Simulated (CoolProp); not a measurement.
The fluid at 293.15 K and 1.56 MPa is throttled through a valve to 0.261 MPa with no heat exchange. The same conditions are run with several fluids, on thermodynamics alone (safety and materials aside).

Values from CoolProp's reference Helmholtz-energy equation of state of each fluid (CHF3 (R23): Penoncello 2003; CH3F (R41): Lemmon 2006; hydrogen chloride: Thol 2018; ethylene: Smukala 2000; C2F6 (R116): Lemmon 2006).

**Question.** Rank CHF3 (R23), CH3F (R41), hydrogen chloride, ethylene, C2F6 (R116) by temperature change (K), highest first.

**Answer.** C2F6 (R116) (-13.9), ethylene (-15.1), CHF3 (R23) (-19.7), hydrogen chloride (-23.0), CH3F (R41) (-27.4)

```csv
fluid,final density (kg/m³)
CHF3 (R23),8.26
CH3F (R41),4.15
hydrogen chloride,4.33
ethylene,3.23
C2F6 (R116),16.1
```
